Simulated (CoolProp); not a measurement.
Vapour-liquid equilibrium of R134a (1) + CF3OCH3 (HFE-143m) (2) at -19.85 °C; x and y are mole fractions of (1).

Values from CoolProp's multi-fluid Helmholtz-energy mixture model, Tillner-Roth 1994 and Akasaka 2012; pair parameters Bell 2016.

```csv
x,"bubble pressure, mixture model (MPa)","bubble pressure, Raoult's law (MPa)","y, mixture model","y, Raoult's law"
0.05,0.1202,0.1197,0.059,0.056
0.125,0.1220,0.1208,0.144,0.138
0.2,0.1236,0.1219,0.226,0.219
0.275,0.1251,0.1230,0.304,0.299
0.35,0.1264,0.1241,0.380,0.377
0.425,0.1276,0.1252,0.454,0.454
0.5,0.1287,0.1263,0.526,0.529
0.575,0.1297,0.1274,0.598,0.603
0.65,0.1306,0.1285,0.669,0.676
0.725,0.1314,0.1296,0.740,0.748
0.8,0.1321,0.1307,0.810,0.818
0.875,0.1327,0.1318,0.881,0.887
0.95,0.1333,0.1329,0.952,0.955
```

The largest gap from Raoult's law is +1.9 % in bubble pressure, at x = 0.425. No azeotrope shows between x = 0.05 and 0.95.

Pair parameters are fitted to limited data, so mixtures are less certain than the pure fluids.
